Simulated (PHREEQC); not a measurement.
PHREEQC input (ion-association model, phreeqc.dat):

```
SOLUTION 1
  temp 20
  units mol/kgw
  pH 7 charge
  C(4) 0.014
  Na 0.02807
  S(6) 3.5e-05
  Cl 0.27
  Li 0.27
END
```

Output (species under 1e-08 mol/kgw left out):

```
Initial solution 1.

-----------------------------Solution composition------------------------------

	Elements           Molality       Moles

	C(4)              1.400e-02   1.400e-02
	Cl                2.700e-01   2.700e-01
	Li                2.700e-01   2.700e-01
	Na                2.807e-02   2.807e-02
	S(6)              3.500e-05   3.500e-05

----------------------------Description of solution----------------------------

                                       pH  =  11.010      Charge balance
                                       pe  =   4.000
    Specific Conductance (µS/cm,  20°C)  = 22797
                        Density (g/cm³)  =   1.00642
                               Volume (L)  =   1.00649
                        Activity of water  =   0.990
                 Ionic strength (mol/kgw)  =   3.086e-01
                       Mass of water (kg)  =   1.000e+00
                 Total alkalinity (eq/kg)  =   2.800e-02
                       Total CO2 (mol/kg)  =   1.400e-02
                       Temperature (°C)  =  20.00
                  Electrical balance (eq)  =  -6.440e-11
 Percent error, 100*(Cat-|An|)/(Cat+|An|)  =  -0.00
                               Iterations  =   8
                                  Total H  = 1.110145e+02
                                  Total O  = 5.554939e+01

----------------------------Distribution of species----------------------------

                                               Log       Log       Log    mole V
   Species          Molality    Activity  Molality  Activity     Gamma  cm³/mol

   OH-             1.031e-03   6.943e-04    -2.987    -3.158    -0.172     -3.52
   H2O             5.551e+01   9.901e-01     1.744    -0.004     0.000     18.05
C(4)          1.400e-02
   CO3-2           1.174e-02   3.185e-03    -1.930    -2.497    -0.567     -3.62
   NaCO3-          1.225e-03   9.005e-04    -2.912    -3.046    -0.134      0.34
   HCO3-           1.023e-03   7.382e-04    -2.990    -3.132    -0.142     25.50
   NaHCO3          7.810e-06   8.385e-06    -5.107    -5.077     0.031      1.80
   CO2             1.633e-08   1.753e-08    -7.787    -7.756     0.031     34.19
Cl            2.700e-01
   Cl-             2.700e-01   1.851e-01    -0.569    -0.733    -0.164     18.37
Li            2.700e-01
   Li+             2.700e-01   1.982e-01    -0.569    -0.703    -0.134     -0.81
   LiSO4-          7.966e-06   5.678e-06    -5.099    -5.246    -0.147     (0)
Na            2.807e-02
   Na+             2.684e-02   1.962e-02    -1.571    -1.707    -0.136     -1.06
   NaCO3-          1.225e-03   9.005e-04    -2.912    -3.046    -0.134      0.34
   NaHCO3          7.810e-06   8.385e-06    -5.107    -5.077     0.031      1.80
   NaSO4-          8.661e-07   6.250e-07    -6.062    -6.204    -0.142     18.65
S(6)          3.500e-05
   SO4-2           2.617e-05   6.563e-06    -4.582    -5.183    -0.601     15.69
   LiSO4-          7.966e-06   5.678e-06    -5.099    -5.246    -0.147     (0)
   NaSO4-          8.661e-07   6.250e-07    -6.062    -6.204    -0.142     18.65

------------------------------Saturation indices-------------------------------

  Phase               SI** log IAP   log K(293 K,   1 atm)

  CO2(g)           -6.35     -7.76   -1.41  CO2
  H2(g)           -30.06    -33.15   -3.09  H2
  H2O(g)           -1.64     -0.00    1.63  H2O
  Halite           -4.01     -2.44    1.57  NaCl
  O2(g)           -24.88    -27.73   -2.85  O2

**For a gas, SI = log10(fugacity). Fugacity = pressure * phi / 1 atm.
  For ideal gases, phi = 1.
```

This is a speciation only: nothing precipitates in the calculation. Species that the database lacks are ignored. Rows of some solids may be left out of the saturation table. The pe isn't typed and stays at its default of 4, so the indices of metals, sulfur and redox gases mean little.
